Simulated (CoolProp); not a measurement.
A single-stage vapour-compression cycle with the fluid: evaporating at 263.15 K (dew point), condensing at 284.15 K (bubble point), superheat 0 K, subcooling 2 K, compressor efficiency 0.85, no pressure losses. The same conditions are run with several fluids, on thermodynamics alone (safety and materials aside).

Values from CoolProp's reference Helmholtz-energy equation of state of each fluid (dimethyl ether: Wu 2011; C2F6 (R116): Lemmon 2006; R134a: Tillner-Roth 1994; 1-butene: Lemmon 2005; ethane: Bücker 2006; R1336mzz(Z): McLinden 2020).

```csv
fluid,cooling COP,pressure ratio,discharge temperature (K),refrigerating effect (kJ/kg),volumetric capacity (kJ/m³)
dimethyl ether,10.00,2.08,?,403,?
C2F6 (R116),7.10,1.74,287.5,48.9,6140
R134a,?,2.14,?,180,1810
1-butene,10.0,2.17,290.2,354,826
ethane,8.27,1.66,?,270,?
R1336mzz(Z),10.00,2.76,?,?,183
```

Problem. What belongs in the gaps?

Solution. 
- dimethyl ether, discharge temperature (K): 295.8
- dimethyl ether, volumetric capacity (kJ/m³): 1660
- R134a, cooling COP: 9.86
- R134a, discharge temperature (K): 290.6
- ethane, discharge temperature (K): 295.6
- ethane, volumetric capacity (kJ/m³): 9340
- R1336mzz(Z), discharge temperature (K): 284.8
- R1336mzz(Z), refrigerating effect (kJ/kg): 161
